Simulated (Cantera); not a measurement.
## Thermodynamics of titanium nitride, carbide and oxide coatings, feed Ti(NMe2)4 + H2

Charge: 1 mol Ti(NMe2)4, 4.9 mol H2, equilibrated at 0.0110 bar.

Cantera equilibrium calculation (NASA polynomials, part measured and part estimated; ideal gas, pure solids and liquids). Candidate condensed phases: C, C6H6, C7H8, C8H18, Ti, TiC, TiN; 93 gas species. The feed counts by its element totals alone. TiN, TiC: taken at fixed stoichiometry. Condensed phases not in the tables: solid solutions among these carbides, nitrides and lower oxides. Equilibrium is a limit: real reactors are often held back by kinetics, nucleation or transport.

```tsv
T (K)	x H2	x N2	x H	x HCN	n C(graphite)	n TiN(s)	n TiC(s)
1000	0.918	0.0816	2.07e-8	1.42e-6	7.98	1.00	0
1100	0.918	0.0815	2.36e-7	6.08e-6	7.99	1.00	0
1200	0.918	0.0815	1.80e-6	2.04e-5	8.00	1.00	0
1300	0.918	0.0815	1.01e-5	5.66e-5	8.00	1.00	0
1400	0.894	0.106	4.39e-5	0.000153	7.00	0	1.00
1500	0.894	0.106	0.000159	0.000325	6.99	0	1.00
1600	0.893	0.105	0.000490	0.000628	6.99	0	1.00
1700	0.892	0.105	0.00133	0.00112	6.98	0	1.00
1800	0.890	0.105	0.00322	0.00187	6.96	0	1.00
1900	0.886	0.104	0.00712	0.00295	6.93	0	1.00
2000	0.877	0.103	0.0145	0.00443	6.89	0	1.000
```
x: gas mole fraction; n: condensed amount in mol.

From 1000 K to 1300 K the condensed part is C(graphite) + TiN(s). From 1400 K to 2000 K the condensed part is C(graphite) + TiC(s).
